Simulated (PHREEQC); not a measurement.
Predominance of Mn at 25 °C: total Mn 6e-05 mol/kgw, F 0.0027, in an inert sodium salt; pH is set by adding NaOH or an inert acid, and the ionic strength runs from 0.11 to 0.25 mol/kgw over the map. No CO2 enters from the air. The second axis is pe, inside the stability field of water, with full redox equilibrium. Solids allowed: Pyrochroite, Pyrolusite, Manganite, Hausmannite, Bixbyite. Others were left out.  Each point names the form that holds most of the Mn.

All values are PHREEQC results (ion-association model, wateq4f.dat), not measurements.

Q: At pe = 10, how does the predominant form change with pH (grid from 1 to 10, step 1)?

A: Mn+2 at pH 1 to 6; Pyrolusite (solid) at pH 7 to 10.

Q: At pe = -1, how does the predominant form change with pH (grid from 2 to 13, step 1)?

A: Mn+2 at pH 2 to 9; Hausmannite (solid) at pH 10 to 13.

Phases and species missing from the database can't appear, and slow reactions may keep a real system off this map.
